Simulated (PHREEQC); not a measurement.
Solution (25 °C): 0.00045 mol H2SeO3, 0.0017 mol NaOH and 6.3e-05 mol FeCl3 per kg of water. Closed to the air; pH follows from the charge balance.

Computed with PHREEQC (ion-association model, wateq4f.dat).

Q: Give the saturation index SI = log(IAP/K) of Hematite (Fe2O3), Fe(OH)3(a) (Fe(OH)3), Goethite (FeOOH), before anything precipitates. Which could form?

A: Hematite +17.31; Fe(OH)3(a) +1.76; Goethite +7.65. Supersaturated: Hematite, Fe(OH)3(a), Goethite. (pH 10.72.)

A positive SI says that a solid can form, not how fast.
